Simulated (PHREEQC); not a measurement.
Part of a PHREEQC output (ion-association model, wateq4f.dat) (species under 1e-09 mol/kgw left out):

```
Initial solution 1.

-----------------------------Solution composition------------------------------

	Elements           Molality       Moles

	Cl                6.315e-02   6.315e-02
	Na                1.500e-04   1.500e-04
	Ni                1.360e-01   1.360e-01
	S(6)              1.200e-01   1.200e-01

----------------------------Description of solution----------------------------

                                       pH  =   2.381      Charge balance
                                       pe  =   4.000
                        Activity of water  =   0.995
                 Ionic strength (mol/kgw)  =   2.949e-01
                       Mass of water (kg)  =   1.000e+00
                 Total alkalinity (eq/kg)  =  -3.100e-02
                       Temperature (°C)  =  84.00
                  Electrical balance (eq)  =  -7.611e-12
 Percent error, 100*(Cat-|An|)/(Cat+|An|)  =  -0.00
                               Iterations  =  12
                                  Total H  = 1.110434e+02
                                  Total O  = 5.598622e+01

----------------------------Distribution of species----------------------------

                                               Log       Log       Log    mole V
   Species          Molality    Activity  Molality  Activity     Gamma  cm³/mol

   H+              5.461e-03   4.163e-03    -2.263    -2.381    -0.118      0.00
   H2O             5.551e+01   9.954e-01     1.744    -0.002     0.000     18.59
Cl            6.315e-02
   Cl-             5.984e-02   3.899e-02    -1.223    -1.409    -0.186     (0)
   NiCl+           2.787e-03   1.964e-03    -2.555    -2.707    -0.152     (0)
   NiCl2           2.598e-04   2.781e-04    -3.585    -3.556     0.029     (0)
Na            1.500e-04
   Na+             1.411e-04   9.801e-05    -3.851    -4.009    -0.158     (0)
   NaSO4-          8.914e-06   6.209e-06    -5.050    -5.207    -0.157     (0)
Ni            1.360e-01
   Ni+2            8.125e-02   2.005e-02    -1.090    -1.698    -0.608     (0)
   NiSO4           5.163e-02   5.526e-02    -1.287    -1.258     0.029     (0)
   NiCl+           2.787e-03   1.964e-03    -2.555    -2.707    -0.152     (0)
   NiCl2           2.598e-04   2.781e-04    -3.585    -3.556     0.029     (0)
   Ni(SO4)2-2      7.281e-05   1.797e-05    -4.138    -4.745    -0.608     (0)
   NiOH+           2.996e-08   2.112e-08    -7.523    -7.675    -0.152     (0)
S(6)          1.200e-01
   NiSO4           5.163e-02   5.526e-02    -1.287    -1.258     0.029     (0)
   SO4-2           4.268e-02   9.251e-03    -1.370    -2.034    -0.664     (0)
   HSO4-           2.554e-02   1.722e-02    -1.593    -1.764    -0.171     (0)
   Ni(SO4)2-2      7.281e-05   1.797e-05    -4.138    -4.745    -0.608     (0)
   NaSO4-          8.914e-06   6.209e-06    -5.050    -5.207    -0.157     (0)

------------------------------Saturation indices-------------------------------

  Phase               SI** log IAP   log K(357 K,   1 atm)

  Bunsenite        -6.49      3.06    9.55  NiO
  H2(g)           -12.76    -16.12   -3.36  H2
  H2O(g)           -0.24     -0.00    0.24  H2O
  Halite           -7.11     -5.42    1.69  NaCl
  Mirabilite      -11.26    -10.07    1.19  Na2SO4:10H2O
  Morenosite       -1.74     -3.75   -2.00  NiSO4:7H2O
  Ni(OH)2         -11.43      3.06   14.49  Ni(OH)2
  Ni4(OH)6SO4     -26.55      5.45   32.00  Ni4(OH)6SO4
  O2(g)           -41.13    -44.24   -3.11  O2
  Retgersite       -1.84     -3.74   -1.91  NiSO4:6H2O
  Thenardite       -9.80    -10.05   -0.25  Na2SO4

**For a gas, SI = log10(fugacity). Fugacity = pressure * phi / 1 atm.
  For ideal gases, phi = 1.
```

### Question
What share of the S does its main species hold, and what mean charge does dissolved S carry?

### Answer
NiSO4 holds 43 % of the S; over all its species the charge per S is -0.93.

No solid was allowed to form. At this temperature some constants are extrapolated from 25 °C, and those without enthalpy data are left unchanged. Rows of some solids may be left out of the saturation table. The pe isn't typed and stays at its default of 4, so the indices of metals, sulfur and redox gases mean little. Solids whose constants lack an enthalpy keep their 25 °C log K in the table.
